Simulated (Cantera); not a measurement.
A freely propagating, adiabatic, planar premixed flame of 11.6 % C₂H₄, 23.3 % O₂, 65.1 % N₂, equivalence ratio 1.5, unburnt at 523 K and 1500 Torr; mixture-averaged transport, grid criteria slope 0.08 and curve 0.16, no radiation.

Detailed kinetics in Cantera: GRI-Mech 3.0 (53 species, 325 reactions). GRI-Mech 3.0 was tuned for natural gas; its chemistry of ethylene as a main component is partial and can be far from experiment. Burning velocities carry a grid error of a few per cent, more on coarse grids.

x: mole fraction of selected species; z is measured from the peak of heat release.

```csv
z (mm),T (K),u (m/s),x C₂H₄,x O₂,x HO₂,x CH₂,x CH₂O,x O
-0.299,523,2.42,0.116,0.232,5.79e-8,<1e-8,1.77e-8,<1e-8
-0.199,523,2.43,0.116,0.232,1.11e-6,<1e-8,4.71e-7,<1e-8
-0.150,524,2.44,0.116,0.231,6.64e-6,<1e-8,3.45e-6,<1e-8
-0.0997,536,2.51,0.115,0.229,7.01e-5,<1e-8,5.13e-5,2.36e-8
-0.0499,776,3.73,0.103,0.205,0.000951,4.72e-7,0.00146,6.61e-6
-0.0249,1229,6.09,0.0731,0.158,0.00138,1.77e-5,0.00325,0.000128
0,1709,8.75,0.0328,0.101,0.000726,0.000114,0.00202,0.000565
0.0249,2052,10.8,0.00796,0.0569,0.000157,0.000280,0.000687,0.000899
0.0499,2262,12.0,0.00107,0.0301,3.27e-5,0.000282,0.000289,0.00118
0.0997,2419,12.8,8.88e-6,0.00861,3.91e-6,7.03e-5,5.34e-5,0.00155
0.199,2464,13.0,<1e-8,0.00199,1.07e-6,1.07e-6,7.88e-7,0.00155
0.399,2487,13.1,<1e-8,[?],[?],<1e-8,<1e-8,[?]
0.798,2515,13.2,<1e-8,[?],[?],<1e-8,<1e-8,[?]
```

Task: Complete the blanks.

Result: 
- 0.399, x O₂: 0.00127
- 0.399, x HO₂: 7.80e-7
- 0.399, x O: 0.00129
- 0.798, x O₂: 0.000962
- 0.798, x HO₂: 6.09e-7
- 0.798, x O: 0.000980
